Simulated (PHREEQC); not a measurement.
PHREEQC input (ion-association model, phreeqc.dat):

```
SOLUTION 1
  temp 55
  units mmol/kgw
  pH 7 charge
  P 32
  Na 36.055
  F 4
  Cl 0.055
END
```

Output (species under 1e-08 mol/kgw left out):

```
Initial solution 1.

-----------------------------Solution composition------------------------------

	Elements           Molality       Moles

	Cl                5.500e-05   5.500e-05
	F                 4.000e-03   4.000e-03
	Na                3.605e-02   3.605e-02
	P                 3.200e-02   3.200e-02

----------------------------Description of solution----------------------------

                                       pH  =   4.782      Charge balance
                                       pe  =   4.000
    Specific Conductance (µS/cm,  55°C)  = 4731
                        Density (g/cm³)  =   0.98864
                               Volume (L)  =   1.01555
                        Activity of water  =   0.999
                 Ionic strength (mol/kgw)  =   3.625e-02
                       Mass of water (kg)  =   1.000e+00
                 Total alkalinity (eq/kg)  =  -6.529e-14
                       Temperature (°C)  =  55.00
                  Electrical balance (eq)  =   2.606e-13
 Percent error, 100*(Cat-|An|)/(Cat+|An|)  =   0.00
                               Iterations  =   9
                                  Total H  = 1.110764e+02
                                  Total O  = 5.563422e+01

----------------------------Distribution of species----------------------------

                                               Log       Log       Log    mole V
   Species          Molality    Activity  Molality  Activity     Gamma  cm³/mol

   H+              1.922e-05   1.653e-05    -4.716    -4.782    -0.065      0.00
   H2O             5.551e+01   9.988e-01     1.744    -0.001     0.000     18.28
Cl            5.500e-05
   Cl-             5.500e-05   4.544e-05    -4.260    -4.343    -0.083     18.35
F             4.000e-03
   F-              3.805e-03   3.135e-03    -2.420    -2.504    -0.084     -1.44
   HF              1.364e-04   1.375e-04    -3.865    -3.862     0.004     13.45
   NaF             5.372e-05   5.417e-05    -4.270    -4.266     0.004      8.06
   HF2-            2.271e-06   1.887e-06    -5.644    -5.724    -0.081     22.82
Na            3.605e-02
   Na+             3.599e-02   3.003e-02    -1.444    -1.522    -0.079     -0.18
   NaF             5.372e-05   5.417e-05    -4.270    -4.266     0.004      8.06
   NaHPO4-         8.113e-06   6.802e-06    -5.091    -5.167    -0.077     36.43
P             3.200e-02
   H2PO4-          3.166e-02   2.655e-02    -1.499    -1.576    -0.077     32.61
   HPO4-2          2.384e-04   1.162e-04    -3.623    -3.935    -0.312      5.87
   H3PO4           8.867e-05   8.941e-05    -4.052    -4.049     0.004     48.54
   NaHPO4-         8.113e-06   6.802e-06    -5.091    -5.167    -0.077     36.43

------------------------------Saturation indices-------------------------------

  Phase               SI** log IAP   log K(328 K,   1 atm)

  H2(g)           -17.69    -20.83   -3.14  H2
  H2O(g)           -0.81     -0.00    0.81  H2O
  Halite           -7.46     -5.87    1.59  NaCl
  O2(g)           -38.87    -41.92   -3.05  O2

**For a gas, SI = log10(fugacity). Fugacity = pressure * phi / 1 atm.
  For ideal gases, phi = 1.
```

No solid was allowed to form. Away from 25 °C the constants follow the database's enthalpies or fits; those with neither stay at their 25 °C values. Rows of some solids may be left out of the saturation table. The pe isn't typed and stays at its default of 4, so the indices of metals, sulfur and redox gases mean little. Solids whose constants lack an enthalpy keep their 25 °C log K in the table.
